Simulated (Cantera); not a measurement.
# Formation from one mole of O2

Standard-state values (1 bar) from the NASA 1993 polynomials, evaluated with Cantera. Values are per mole of reaction as written; species without (g) are pure solids or liquids, kept so even where they would boil at 1 bar.

1.2 Ti + O2(g) → 0.4 Ti3O5

| T (K) | ΔH° (kJ) | ΔS° (J/K) | ΔG° (kJ) | log10 K |
|---|---|---|---|---|
| 350 | -983.4 | -189.4 | -917.1 | 136.87 |
| 400 | -982.9 | -188.2 | -907.7 | 118.53 |
| 450 | -982.3 | -186.8 | -898.3 | 104.27 |
| 500 | -976.5 | -174.0 | -889.6 | 92.93 |
| 550 | -976.1 | -173.0 | -880.9 | 83.66 |
| 600 | -975.6 | -172.2 | -872.3 | 75.94 |
| 650 | -975.1 | -171.4 | -863.7 | 69.40 |
| 700 | -974.6 | -170.7 | -855.1 | 63.81 |
| 750 | -974.1 | -170.1 | -846.6 | 58.96 |
| 800 | -973.7 | -169.4 | -838.1 | 54.72 |

0.6667 Cr + O2(g) → 0.6667 CrO3(g)

| T (K) | ΔH° (kJ) | ΔS° (J/K) | ΔG° (kJ) | log10 K |
|---|---|---|---|---|
| 350 | -195.6 | -44.5 | -180.0 | 26.87 |
| 400 | -195.9 | -45.2 | -177.8 | 23.22 |
| 450 | -196.1 | -45.6 | -175.5 | 20.37 |
| 500 | -196.2 | -46.0 | -173.2 | 18.10 |
| 550 | -196.3 | -46.2 | -170.9 | 16.23 |
| 600 | -196.4 | -46.4 | -168.6 | 14.68 |
| 650 | -196.6 | -46.6 | -166.3 | 13.36 |
| 700 | -196.7 | -46.7 | -163.9 | 12.23 |
| 750 | -196.8 | -46.9 | -161.6 | 11.25 |
| 800 | -196.9 | -47.0 | -159.2 | 10.40 |

0.8 Ta + O2(g) → 0.4 Ta2O5

```csv
T (K),ΔH° (kJ),ΔS° (J/K),ΔG° (kJ),log10 K
350,-818.1,-180.2,-755.1,112.68
400,-817.8,-179.2,-746.1,97.42
450,-817.3,-178.2,-737.1,85.56
500,-816.8,-177.1,-728.2,76.08
550,-816.3,-176.1,-719.4,68.32
600,-815.7,-175.0,-710.6,61.87
650,-815.0,-174.0,-701.9,56.41
700,-814.4,-173.0,-693.2,51.73
750,-813.7,-172.1,-684.6,47.68
800,-813.0,-171.2,-676.0,44.14
```

1.333 V + O2(g) → 0.6667 V2O3

| T (K) | ΔH° (kJ) | ΔS° (J/K) | ΔG° (kJ) | log10 K |
|---|---|---|---|---|
| 350 | -812.0 | -176.8 | -750.2 | 111.95 |
| 400 | -811.5 | -175.2 | -741.4 | 96.81 |
| 450 | -810.8 | -173.6 | -732.6 | 85.04 |
| 500 | -810.0 | -172.1 | -724.0 | 75.63 |
| 550 | -809.2 | -170.6 | -715.4 | 67.94 |
| 600 | -808.4 | -169.1 | -706.9 | 61.54 |
| 650 | -807.6 | -167.8 | -698.5 | 56.13 |
| 700 | -806.8 | -166.6 | -690.2 | 51.50 |
| 750 | -805.9 | -165.4 | -681.9 | 47.49 |
| 800 | -805.1 | -164.4 | -673.6 | 43.98 |
